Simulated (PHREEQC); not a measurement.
Consider water at 25 °C with 0.084 mol/kgw FeCl2, 0.001 mol/kgw NaHCO3 and 0.29 mol/kgw Na2HPO4. Closed to the air; pH follows from the charge balance.

All values are PHREEQC results (ion-association model with the Debye-Hückel limiting law, wateq4f.dat), not measurements.

```
Quantity                 Result
-----------------  ------------
pH                         7.68
ionic strength     1.10 mol/kgw
activity of water         0.981
total alkalinity     291 meq/kg
```

```csv
species,molality,activity,log γ
Na+,0.579,0.169,-0.535
HPO4-2,0.277,0.00200,-2.141
Cl-,0.168,0.0490,-0.535
Fe+2,0.0786,0.000568,-2.141
FeHPO4,0.00453,0.00453,0.000
PO4-3,0.00285,4.34e-8,-4.817
H2PO4-,0.00230,0.000672,-0.535
NaHPO4-,0.00226,0.000660,-0.535
HCO3-,0.000830,0.000242,-0.535
FeH2PO4+,0.000656,0.000191,-0.535
FeCl+,0.000132,3.84e-5,-0.535
CO3-2,7.54e-5,5.45e-7,-2.141
FeHCO3+,4.71e-5,1.37e-5,-0.535
```

This is a speciation only: nothing precipitates in the calculation. Saturation is exceeded, for instance for Vivianite, Siderite; the values hold only as long as no solid forms. Ionic strength above about 0.7 mol/kgw puts this run outside the model's range. H3PO4, which wateq4f.dat lacks, is added to it with the constant of phreeqc.dat.
